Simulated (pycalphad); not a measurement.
An equivalent pycalphad script:

```python
from pycalphad import Database, equilibrium, calculate, variables as v
import numpy as np
db = Database('COST507.tdb')
comps = ['AL', 'TI', 'VA']
phases = ['AL11TI5', 'AL2TI', 'AL3M_D022', 'ALM_D019', 'ALTI', 'BCC_A2', 'FCC_A1', 'HCP_A3', 'LIQUID']
from pycalphad.mapping import BinaryStrategy
m = BinaryStrategy(db, comps, phases, {v.X('TI'): (0, 1, 0.02), v.T: (500, 2600, 10), v.P: 101325, v.N: 1})
m.do_map()
```

Computed with pycalphad from the COST 507 light-alloy database (1999), at 1 atm. The database dates from 1999; later assessments differ in places, in temperatures and in the compounds included. Diffusion is slow at the low end, where real alloys seldom reach equilibrium.

Three-phase equilibria found:

```tsv
type	reaction on cooling	T (K)	Ti in phase 1 (at.%)	Ti in phase 2 (at.%)	Ti in phase 3 (at.%)
peritectic	liquid + bcc → hcp	1775.9	49.1	54.0	55.5
peritectic	liquid + hcp → ALTI	1716.6	43.6	45.9	49.8
eutectic	liquid → AL3M_D022 + AL11TI5	1645.9	27.6	28.4	32.0
eutectoid	hcp → ALTI + ALM_D019	1399.3	51.6	59.3	60.3
eutectoid	AL11TI5 → AL3M_D022 + AL2TI	1269.1	25.4	32.0	33.3
peritectic	liquid + AL3M_D022 → fcc	938.0	0.07	0.74	25.0
```

Phases 1 to 3 are ordered by rising Ti content. The map covers 500 K to 2600 K; reactions that its mapper missed or could not classify are not listed.

Database names, with the compositions (at.%) that they take in these runs: ALTI: Al 48-62 Ti 38-52; AL3M_D022: Al 73-75 Ti 25-27; AL11TI5: Al 68 Ti 32; AL2TI: Al 67 Ti 33; ALM_D019: Ti 60-79 Al 21-40.
